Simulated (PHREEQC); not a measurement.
Part of a PHREEQC output (ion-association model, wateq4f.dat) (species under 1e-09 mol/kgw left out):

```
Initial solution 1.

-----------------------------Solution composition------------------------------

	Elements           Molality       Moles

	F                 1.025e-02   1.025e-02
	N(-3)             8.400e-05   8.400e-05
	P                 8.700e-05   8.700e-05
	S(6)              9.500e-05   9.500e-05
	Si                4.200e-05   4.200e-05

----------------------------Description of solution----------------------------

                                       pH  =   2.583      Charge balance
                                       pe  =   4.000
                        Activity of water  =   1.000
                 Ionic strength (mol/kgw)  =   2.968e-03
                       Mass of water (kg)  =   1.000e+00
                 Total alkalinity (eq/kg)  =  -1.045e-02
                       Temperature (°C)  =  10.00
                  Electrical balance (eq)  =  -2.101e-15
 Percent error, 100*(Cat-|An|)/(Cat+|An|)  =  -0.00
                               Iterations  =  13
                                  Total H  = 1.110232e+02
                                  Total O  = 5.550694e+01

----------------------------Distribution of species----------------------------

                                               Log       Log       Log    mole V
   Species          Molality    Activity  Molality  Activity     Gamma  cm³/mol

   H+              2.760e-03   2.615e-03    -2.559    -2.583    -0.023      0.00
   H2O             5.551e+01   9.998e-01     1.744    -0.000     0.000     18.02
F             1.025e-02
   HF              6.997e-03   7.001e-03    -2.155    -2.155     0.000     (0)
   F-              2.459e-03   2.318e-03    -2.609    -2.635    -0.026     (0)
   H2F2            2.153e-04   2.154e-04    -3.667    -3.667     0.000     (0)
   HF2-            5.710e-05   5.384e-05    -4.243    -4.269    -0.026     (0)
   SiF6-2          4.200e-05   3.339e-05    -4.377    -4.476    -0.100     (0)
N(-3)         8.400e-05
   NH4+            8.393e-05   7.918e-05    -4.076    -4.101    -0.025     (0)
   NH4SO4-         7.041e-08   6.648e-08    -7.152    -7.177    -0.025     (0)
P             8.700e-05
   H2PO4-          6.687e-05   6.316e-05    -4.175    -4.200    -0.025     (0)
   H3PO4           2.013e-05   2.014e-05    -4.696    -4.696     0.000     (0)
   HPO4-2          1.727e-09   1.373e-09    -8.763    -8.862    -0.100     (0)
S(6)          9.500e-05
   SO4-2           8.200e-05   6.517e-05    -4.086    -4.186    -0.100     (0)
   HSO4-           1.293e-05   1.220e-05    -4.888    -4.914    -0.025     (0)
   NH4SO4-         7.041e-08   6.648e-08    -7.152    -7.177    -0.025     (0)
Si            4.200e-05
   SiF6-2          4.200e-05   3.339e-05    -4.377    -4.476    -0.100     (0)

------------------------------Saturation indices-------------------------------

  Phase               SI** log IAP   log K(283 K,   1 atm)

  Chalcedony       -5.41     -9.15   -3.73  SiO2
  Cristobalite     -5.35     -9.15   -3.80  SiO2
  H2(g)           -13.17    -16.25   -3.08  H2
  H2O(g)           -1.92     -0.00    1.92  H2O
  NH3(g)          -13.34    -11.25    2.09  NH3
  O2(g)           -62.22    -64.98   -2.77  O2
  Quartz           -4.94     -9.15   -4.21  SiO2
  Silicagel        -5.96     -9.15   -3.19  SiO2
  SiO2(a)          -6.31     -9.15   -2.84  SiO2

**For a gas, SI = log10(fugacity). Fugacity = pressure * phi / 1 atm.
  For ideal gases, phi = 1.
```

Problem. What share of the P does its main species hold, and what mean charge does dissolved P carry?

Solution. H2PO4- holds 77 % of the P; over all its species the charge per P is -0.77.

This is a speciation only: nothing precipitates in the calculation. H3PO4, which wateq4f.dat lacks, is added to it with the constant of phreeqc.dat. At this temperature some constants are extrapolated from 25 °C, and those without enthalpy data are left unchanged. SiF6-2 is the database's only silicon fluoride. Rows of some solids may be left out of the saturation table. The pe isn't typed and stays at its default of 4, so the indices of metals, sulfur and redox gases mean little. Solids whose constants lack an enthalpy keep their 25 °C log K in the table.
